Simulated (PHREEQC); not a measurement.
PHREEQC input (ion-association model, phreeqc.dat):

```
SOLUTION 1
  temp 25
  units mmol/kgw
  pH 7 charge
  F 0.11
  Cl 0.6403
  Ca 0.32
  K 0.0003
END
```

Output (species under 1e-10 mol/kgw left out):

```
Initial solution 1.

-----------------------------Solution composition------------------------------

	Elements           Molality       Moles

	Ca                3.200e-04   3.200e-04
	Cl                6.403e-04   6.403e-04
	F                 1.100e-04   1.100e-04
	K                 3.000e-07   3.000e-07

----------------------------Description of solution----------------------------

                                       pH  =   4.029      Charge balance
                                       pe  =   4.000
    Specific Conductance (µS/cm,  25°C)  = 122
                        Density (g/cm³)  =   0.99707
                               Volume (L)  =   1.00297
                        Activity of water  =   1.000
                 Ionic strength (mol/kgw)  =   1.057e-03
                       Mass of water (kg)  =   1.000e+00
                 Total alkalinity (eq/kg)  =  -1.100e-04
                       Temperature (°C)  =  25.00
                  Electrical balance (eq)  =   1.298e-12
 Percent error, 100*(Cat-|An|)/(Cat+|An|)  =   0.00
                               Iterations  =   8
                                  Total H  = 1.110125e+02
                                  Total O  = 5.550622e+01

----------------------------Distribution of species----------------------------

                                               Log       Log       Log    mole V
   Species          Molality    Activity  Molality  Activity     Gamma  cm³/mol

   H+              9.689e-05   9.358e-05    -4.014    -4.029    -0.015      0.00
   OH-             1.122e-10   1.082e-10    -9.950    -9.966    -0.016     -4.11
   H2O             5.551e+01   1.000e+00     1.744    -0.000     0.000     18.07
Ca            3.200e-04
   Ca+2            3.200e-04   2.769e-04    -3.495    -3.558    -0.063    -18.14
Cl            6.403e-04
   Cl-             6.403e-04   6.172e-04    -3.194    -3.210    -0.016     18.08
F             1.100e-04
   F-              9.689e-05   9.339e-05    -4.014    -4.030    -0.016     -1.31
   HF              1.310e-05   1.311e-05    -4.883    -4.883     0.000     12.50
   HF2-            4.871e-09   4.696e-09    -8.312    -8.328    -0.016     22.06
K             3.000e-07
   K+              3.000e-07   2.892e-07    -6.523    -6.539    -0.016      9.01

------------------------------Saturation indices-------------------------------

  Phase               SI** log IAP   log K(298 K,   1 atm)

  Fluorite         -1.02    -11.62  -10.60  CaF2
  H2(g)           -16.11    -19.21   -3.10  H2
  H2O(g)           -1.50     -0.00    1.50  H2O
  O2(g)           -51.07    -53.96   -2.89  O2
  Sylvite         -10.65     -9.75    0.90  KCl

**For a gas, SI = log10(fugacity). Fugacity = pressure * phi / 1 atm.
  For ideal gases, phi = 1.
```

This is a speciation only: nothing precipitates in the calculation. Complexes and solids missing from the database can't appear. Rows of some solids may be left out of the saturation table. The pe isn't typed and stays at its default of 4, so the indices of metals, sulfur and redox gases mean little.
